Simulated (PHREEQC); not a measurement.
PHREEQC input (ion-association model, phreeqc.dat):

```
SOLUTION 1
  temp 25
  units mmol/kgw
  pH 7 charge
  F 17.16
  K 0.16
  Si 0.43
  P 0.73
  C(4) 1 CO2(g) -1
END
```

Output (species under 1e-12 mol/kgw left out):

```
Initial solution 1.

-----------------------------Solution composition------------------------------

	Elements           Molality       Moles

	C(4)              3.398e-03   3.398e-03  Equilibrium with CO2(g)
	F                 1.716e-02   1.716e-02
	K                 1.600e-04   1.600e-04
	P                 7.300e-04   7.300e-04
	Si                4.300e-04   4.300e-04

----------------------------Description of solution----------------------------

                                       pH  =   2.455      Charge balance
                                       pe  =   4.000
    Specific Conductance (µS/cm,  25°C)  = 1399
                        Density (g/cm³)  =   0.99731
                               Volume (L)  =   1.00328
                        Activity of water  =   1.000
                 Ionic strength (mol/kgw)  =   4.332e-03
                       Mass of water (kg)  =   1.000e+00
                 Total alkalinity (eq/kg)  =  -1.773e-02
                       Total CO2 (mol/kg)  =   3.398e-03
                       Temperature (°C)  =  25.00
                  Electrical balance (eq)  =  -1.401e-14
 Percent error, 100*(Cat-|An|)/(Cat+|An|)  =  -0.00
                               Iterations  =  14
                                  Total H  = 1.110299e+02
                                  Total O  = 5.551593e+01

----------------------------Distribution of species----------------------------

                                               Log       Log       Log    mole V
   Species          Molality    Activity  Molality  Activity     Gamma  cm³/mol

   H+              3.742e-03   3.508e-03    -2.427    -2.455    -0.028      0.00
   OH-             3.099e-12   2.885e-12   -11.509   -11.540    -0.031     -4.07
   H2O             5.551e+01   9.996e-01     1.744    -0.000     0.000     18.07
C(4)          3.398e-03
   CO2             3.398e-03   3.401e-03    -2.469    -2.468     0.000     34.43
   HCO3-           4.620e-07   4.311e-07    -6.335    -6.365    -0.030     24.72
   (CO2)2          2.121e-07   2.123e-07    -6.673    -6.673     0.000     68.87
F             1.716e-02
   HF              1.192e-02   1.193e-02    -1.924    -1.923     0.000     12.50
   F-              2.437e-03   2.268e-03    -2.613    -2.644    -0.031     -1.28
   SiF6-2          4.300e-04   3.253e-04    -3.367    -3.488    -0.121     42.70
   HF2-            1.115e-04   1.038e-04    -3.953    -3.984    -0.031     22.09
K             1.600e-04
   K+              1.600e-04   1.489e-04    -3.796    -3.827    -0.031      9.04
   KHPO4-          2.533e-12   2.364e-12   -11.596   -11.626    -0.030     38.15
P             7.300e-04
   H2PO4-          4.928e-04   4.598e-04    -3.307    -3.337    -0.030     33.24
   H3PO4           2.372e-04   2.375e-04    -3.625    -3.624     0.000     47.41
   HPO4-2          1.076e-08   8.139e-09    -7.968    -8.089    -0.121      6.84
   KHPO4-          2.533e-12   2.364e-12   -11.596   -11.626    -0.030     38.15
Si            4.300e-04
   SiF6-2          4.300e-04   3.253e-04    -3.367    -3.488    -0.121     42.70
   H4SiO4          1.040e-08   1.041e-08    -7.983    -7.983     0.000     52.08

------------------------------Saturation indices-------------------------------

  Phase               SI** log IAP   log K(298 K,   1 atm)

  Chalcedony       -4.43     -7.98   -3.55  SiO2
  CO2(g)           -1.00     -2.47   -1.47  CO2	 Pressure   0.1 atm, phi 0.999
  H2(g)           -12.96    -16.06   -3.10  H2
  H2O(g)           -1.50     -0.00    1.50  H2O
  O2(g)           -57.37    -60.26   -2.89  O2
  Quartz           -4.00     -7.98   -3.98  SiO2
  SiO2(a)          -5.27     -7.98   -2.71  SiO2

**For a gas, SI = log10(fugacity). Fugacity = pressure * phi / 1 atm.
  For ideal gases, phi = 1.
```

This is a speciation only: nothing precipitates in the calculation. SiF6-2 is the database's only silicon fluoride. Rows of some solids may be left out of the saturation table. The pe isn't typed and stays at its default of 4, so the indices of metals, sulfur and redox gases mean little. The printed conductance leaves out ions that have no diffusion coefficient in the database.
